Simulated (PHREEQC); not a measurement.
Part of a PHREEQC output (ion-association model, wateq4f.dat) (species under 1e-09 mol/kgw left out):

```
Initial solution 1.

-----------------------------Solution composition------------------------------

	Elements           Molality       Moles

	C(4)              1.354e-05   1.354e-05  Equilibrium with CO2(g)
	Cl                1.100e-02   1.100e-02
	N(-3)             1.127e-02   1.127e-02
	S(6)              2.700e-04   2.700e-04

----------------------------Description of solution----------------------------

                                       pH  =   3.617      Charge balance
                                       pe  =   4.000
                        Activity of water  =   1.000
                 Ionic strength (mol/kgw)  =   1.176e-02
                       Mass of water (kg)  =   1.000e+00
                 Total alkalinity (eq/kg)  =  -2.700e-04
                       Total CO2 (mol/kg)  =   1.354e-05
                       Temperature (°C)  =  25.00
                  Electrical balance (eq)  =   9.035e-11
 Percent error, 100*(Cat-|An|)/(Cat+|An|)  =   0.00
                               Iterations  =   9
                                  Total H  = 1.110578e+02
                                  Total O  = 5.550732e+01

----------------------------Distribution of species----------------------------

                                               Log       Log       Log    mole V
   Species          Molality    Activity  Molality  Activity     Gamma  cm³/mol

   H+              2.659e-04   2.415e-04    -3.575    -3.617    -0.042      0.00
   H2O             5.551e+01   9.996e-01     1.744    -0.000     0.000     18.07
C(4)          1.354e-05
   CO2             1.352e-05   1.355e-05    -4.869    -4.868     0.001     (0)
   HCO3-           2.777e-08   2.495e-08    -7.556    -7.603    -0.046     (0)
Cl            1.100e-02
   Cl-             1.100e-02   9.826e-03    -1.959    -2.008    -0.049     (0)
N(-3)         1.127e-02
   NH4+            1.125e-02   1.007e-02    -1.949    -1.997    -0.048     (0)
   NH4SO4-         2.277e-05   2.044e-05    -4.643    -4.690    -0.047     (0)
   NH3             2.376e-08   2.376e-08    -7.624    -7.624     0.000     (0)
S(6)          2.700e-04
   SO4-2           2.431e-04   1.576e-04    -3.614    -3.802    -0.188     (0)
   NH4SO4-         2.277e-05   2.044e-05    -4.643    -4.690    -0.047     (0)
   HSO4-           4.129e-06   3.700e-06    -5.384    -5.432    -0.048     (0)

------------------------------Saturation indices-------------------------------

  Phase               SI** log IAP   log K(298 K,   1 atm)

  CO2(g)           -3.40     -4.87   -1.47  CO2
  H2(g)           -15.23    -18.38   -3.15  H2
  H2O(g)           -1.51     -0.00    1.51  H2O
  NH3(g)           -9.39     -7.62    1.77  NH3
  O2(g)           -52.72    -55.61   -2.89  O2

**For a gas, SI = log10(fugacity). Fugacity = pressure * phi / 1 atm.
  For ideal gases, phi = 1.
```

What share of the S does its main species hold, and what mean charge does dissolved S carry?

SO4-2 holds 90 % of the S; over all its species the charge per S is -1.90.

Precipitation was switched off in this run. Rows of some solids may be left out of the saturation table. The pe isn't typed and stays at its default of 4, so the indices of metals, sulfur and redox gases mean little.
